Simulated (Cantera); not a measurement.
A perfectly stirred reactor is fed with C₂H₆ : O₂ : N₂ = 0.029 : 0.021 : 1 (molar parts), at 4.93 atm; it is held at 1125 K, and followed from long to short residence time.

Model: GRI-Mech 3.0 (53 species, 325 reactions), integrated in Cantera. GRI-Mech 3.0 stops at C3 and has no aromatics, soot or wall deposition, so with more carbon than oxygen in the feed, carbon stays in small species such as C2H2 where larger ones or solid carbon would form. The temperature is held fixed by assumption; the heat of reaction is taken as removed at once.

Problem. What does this change do: N2 1 to 0.33 parts?

Solution. 
```json
[
 {"quantity": "x(C₂H₆) at τ = 8.20 s", "before": "0.000614", "after": "0.00263"},
 {"quantity": "x(O₂) at τ = 8.20 s", "before": "0.000147", "after": "0.000215"},
 {"quantity": "x(O) at τ = 8.20 s", "before": "2.19e-10", "after": "1.82e-10"},
 {"quantity": "x(HO₂) at τ = 8.20 s", "before": "1.12e-7", "after": "2.09e-7"},
 {"quantity": "x(NO₂) at τ = 8.20 s", "before": "<1e-12", "after": "<1e-12"},
 {"quantity": "x(C₂H₆) at τ = 30.0 ms", "before": "0.00515", "after": "0.0133"},
 {"quantity": "x(O₂) at τ = 30.0 ms", "before": "0.00273", "after": "0.00358"},
 {"quantity": "x(O) at τ = 30.0 ms", "before": "1.93e-8", "after": "1.88e-8"},
 {"quantity": "x(HO₂) at τ = 30.0 ms", "before": "1.40e-5", "after": "2.69e-5"},
 {"quantity": "x(NO₂) at τ = 30.0 ms", "before": "8.41e-12", "after": "7.85e-12"}
]
```

Problem. What does this change do: pressure from 4.93 atm to 0.987 atm?

Solution. 
| quantity | before | after |
|---|---|---|
| x(C₂H₆) at τ = 8.20 s | 0.000614 | 0.000349 |
| x(O₂) at τ = 8.20 s | 0.000147 | 0.000317 |
| x(O) at τ = 8.20 s | 2.19e-10 | 1.31e-9 |
| x(HO₂) at τ = 8.20 s | 1.12e-7 | 1.44e-7 |
| x(NO₂) at τ = 8.20 s | <1e-12 | <1e-12 |
| x(C₂H₆) at τ = 30.0 ms | 0.00515 | 0.00647 |
| x(O₂) at τ = 30.0 ms | 0.00273 | 0.00583 |
| x(O) at τ = 30.0 ms | 1.93e-8 | 7.63e-8 |
| x(HO₂) at τ = 30.0 ms | 1.40e-5 | 2.21e-5 |
| x(NO₂) at τ = 30.0 ms | 8.41e-12 | 1.14e-11 |

Problem. What does this change do: pressure from 4.93 atm to 9.87 atm?

Solution. 
```json
[
 {"quantity": "x(C₂H₆) at τ = 8.20 s", "before": "0.000614", "after": "0.000897"},
 {"quantity": "x(O₂) at τ = 8.20 s", "before": "0.000147", "after": "9.64e-5"},
 {"quantity": "x(O) at τ = 8.20 s", "before": "2.19e-10", "after": "9.21e-11"},
 {"quantity": "x(HO₂) at τ = 8.20 s", "before": "1.12e-7", "after": "9.45e-8"},
 {"quantity": "x(NO₂) at τ = 8.20 s", "before": "<1e-12", "after": "<1e-12"},
 {"quantity": "x(C₂H₆) at τ = 30.0 ms", "before": "0.00515", "after": "0.00507"},
 {"quantity": "x(O₂) at τ = 30.0 ms", "before": "0.00273", "after": "0.00182"},
 {"quantity": "x(O) at τ = 30.0 ms", "before": "1.93e-8", "after": "9.69e-9"},
 {"quantity": "x(HO₂) at τ = 30.0 ms", "before": "1.40e-5", "after": "1.14e-5"},
 {"quantity": "x(NO₂) at τ = 30.0 ms", "before": "8.41e-12", "after": "8.38e-12"}
]
```
